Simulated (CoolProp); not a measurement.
The fluid at 298.15 K and 1.05 MPa is compressed adiabatically to 3.06 MPa with isentropic efficiency 0.6. The same conditions are run with several fluids, on thermodynamics alone (safety and materials aside).

Model: reference Helmholtz-energy equation of state of each fluid (R1123: Akasaka 2020; CF4 (R14): Platzer 1990; ethylene: Smukala 2000; sulfur hexafluoride: Guder 2009; C2F6 (R116): Lemmon 2006), in CoolProp. The equations of Platzer and Polt are older, rougher fits.

```tsv
fluid	work (kJ/kg)	final temperature (K)	final phase	final density (kg/m³)
R1123	48.1	[?]	gas	102
CF4 (R14)	51.6	[?]	gas	[?]
ethylene	162	[?]	gas	27.6
sulfur hexafluoride	25.9	[?]	gas	201
C2F6 (R116)	[?]	[?]	supercritical	186
```

Question: What belongs in the gaps?

Answer: 
- R1123, final temperature (K): 365.3
- CF4 (R14), final temperature (K): 372.5
- CF4 (R14), final density (kg/m³): 90.6
- ethylene, final temperature (K): 400.0
- sulfur hexafluoride, final temperature (K): 348.5
- C2F6 (R116), work (kJ/kg): 27.8
- C2F6 (R116), final temperature (K): 344.7
